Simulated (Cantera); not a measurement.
Predominance diagram of Ti at 675 K against the partial pressures of N₂ and Cl₂ (log10, bar). Standard-state values (1 bar) from the NASA 1993 polynomials, evaluated with Cantera. Candidates: Ti(α), TiCl₂(s), TiCl₃(s), TiCl₄(l), TiN(s). Only these pure phases compete in this equilibrium. The tables' values for TiCl₂ are old estimates. TiN: taken at fixed stoichiometry. Not in the tables: Ti₂N.

### Question
Which phase is stable at these pairs, and which metal-bearing vapour leads over it? (-16.2, -17.3); (-10.3, -60); (-28, -60); (-17.7, -35.6); (-5.9, -53.9); (-22.1, -17.3); (-20.6, -47.8)

### Answer
```json
[
 {"log p(N₂)": "-16.2", "log p(Cl₂)": "-17.3", "phase": "TiCl₃(s)", "chief vapour": "TiCl₄", "log p (bar)": "-0.3"},
 {"log p(N₂)": "-10.3", "log p(Cl₂)": "-60", "phase": "TiN(s)", "chief vapour": "Ti", "log p (bar)": "-44.9"},
 {"log p(N₂)": "-28", "log p(Cl₂)": "-60", "phase": "TiN(s)", "chief vapour": "Ti", "log p (bar)": "-36.0"},
 {"log p(N₂)": "-17.7", "log p(Cl₂)": "-35.6", "phase": "TiN(s)", "chief vapour": "TiCl₃", "log p (bar)": "-26.5"},
 {"log p(N₂)": "-5.9", "log p(Cl₂)": "-53.9", "phase": "TiN(s)", "chief vapour": "Ti", "log p (bar)": "-47.1"},
 {"log p(N₂)": "-22.1", "log p(Cl₂)": "-17.3", "phase": "TiCl₃(s)", "chief vapour": "TiCl₄", "log p (bar)": "-0.3"},
 {"log p(N₂)": "-20.6", "log p(Cl₂)": "-47.8", "phase": "TiN(s)", "chief vapour": "TiCl₂", "log p (bar)": "-39.0"}
]
```
